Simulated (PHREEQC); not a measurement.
H2SO4 is added in steps, without added water, to 1 kg of water holding 0.18 mol/kgw NH4HF2, 0.00059 mol/kgw (NH4)2SiF6 and 0.046 mol/kgw H3BO3, at 25 °C. O2 is buffered at 0.21 atm. CO2 from the air is kept out. Only these solids could form: SiO2(a).

Base run: PHREEQC, ion-association model, wateq4f.dat. Each further column changes one thing. The table gives pH.

```tsv
H2SO4 added (mol)	base	NH4HF2 from 0.18 to 0.09 mol/kgw	H3BO3 from 0.046 to 0.0046 mol/kgw	no solid may form
0	3.68	4.76	3.21	3.68
0.003875	3.57	4.60	3.17	3.57
0.00775	3.48	4.42	3.12	3.48
0.01162	3.38	4.19	3.07	3.38
0.0155	3.30	3.88	3.03	3.30
0.01937	3.21	3.42	2.98	3.21
0.02325	3.13	2.77	2.94	3.13
0.02712	3.05	2.33	2.89	3.05
0.031	2.97	2.09	2.85	2.97
```

wateq4f.dat counts part of the HF as a dimer, H2F2, which phreeqc.dat doesn't know; its constant is uncertain. SiF6-2 is the database's only silicon fluoride. Real BF4- forms and hydrolyses slowly; the run takes it at equilibrium.
